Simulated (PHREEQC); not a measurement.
PHREEQC input (ion-association model, phreeqc.dat):

```
SOLUTION 1
  temp 50
  units mmol/kgw
  pH 7 charge
  S(6) 5.2
  Mg 5.2
END
```

Output (species under 1e-08 mol/kgw left out):

```
Initial solution 1.

-----------------------------Solution composition------------------------------

	Elements           Molality       Moles

	Mg                5.200e-03   5.200e-03
	S(6)              5.200e-03   5.200e-03

----------------------------Description of solution----------------------------

                                       pH  =   6.533      Charge balance
                                       pe  =   4.000
    Specific Conductance (µS/cm,  50°C)  = 1229
                        Density (g/cm³)  =   0.98866
                               Volume (L)  =   1.01211
                        Activity of water  =   1.000
                 Ionic strength (mol/kgw)  =   1.340e-02
                       Mass of water (kg)  =   1.000e+00
                 Total alkalinity (eq/kg)  =  -1.232e-14
                       Temperature (°C)  =  50.00
                  Electrical balance (eq)  =  -5.892e-11
 Percent error, 100*(Cat-|An|)/(Cat+|An|)  =  -0.00
                               Iterations  =   4
                                  Total H  = 1.110124e+02
                                  Total O  = 5.552702e+01

----------------------------Distribution of species----------------------------

                                               Log       Log       Log    mole V
   Species          Molality    Activity  Molality  Activity     Gamma  cm³/mol

   H+              3.256e-07   2.929e-07    -6.487    -6.533    -0.046      0.00
   OH-             2.119e-07   1.869e-07    -6.674    -6.729    -0.055     -3.68
   H2O             5.551e+01   9.999e-01     1.744    -0.000     0.000     18.23
Mg            5.200e-03
   Mg+2            3.350e-03   2.106e-03    -2.475    -2.677    -0.202    -22.45
   MgSO4           1.850e-03   1.855e-03    -2.733    -2.732     0.001      6.53
   MgOH+           2.348e-07   2.095e-07    -6.629    -6.679    -0.049     (0)
S(6)          5.200e-03
   SO4-2           3.350e-03   2.075e-03    -2.475    -2.683    -0.208     16.46
   MgSO4           1.850e-03   1.855e-03    -2.733    -2.732     0.001      6.53
   HSO4-           1.211e-07   1.071e-07    -6.917    -6.970    -0.053     41.36

------------------------------Saturation indices-------------------------------

  Phase               SI** log IAP   log K(323 K,   1 atm)

  H2(g)           -21.18    -24.32   -3.14  H2
  H2O(g)           -0.92     -0.00    0.92  H2O
  O2(g)           -33.27    -36.30   -3.03  O2

**For a gas, SI = log10(fugacity). Fugacity = pressure * phi / 1 atm.
  For ideal gases, phi = 1.
```

Precipitation was switched off in this run. At this temperature some constants are extrapolated from 25 °C, and those without enthalpy data are left unchanged. Rows of some solids may be left out of the saturation table. The pe isn't typed and stays at its default of 4, so the indices of metals, sulfur and redox gases mean little. Solids whose constants lack an enthalpy keep their 25 °C log K in the table.
